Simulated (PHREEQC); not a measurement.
Make-up at 25 °C: 0.0014 mol MgBr2 per kg of water. Closed to the air; pH follows from the charge balance.

All values are PHREEQC results (ion-association model, wateq4f.dat), not measurements.

```
quantity                  before     after
-----------------------  -------  --------
pH                          6.93      7.00
MgOH+ (mol/kgw)          3.51e-8  4.95e-10
SI of Brucite (Mg(OH)2)    -5.96     -7.71
```

Q: What was changed between the two runs?
(A) temperature from 25 to 60 °C
(B) 7.8e-05 mol/kgw Mg(NO3)2 added
(C) 0.00014 mol/kgw NH3 added
(D) diluted 100-fold with water
(E) MgBr2 from 0.0014 to 0.00154 mol/kgw

A: D, diluted 100-fold with water

No solid was allowed to form.
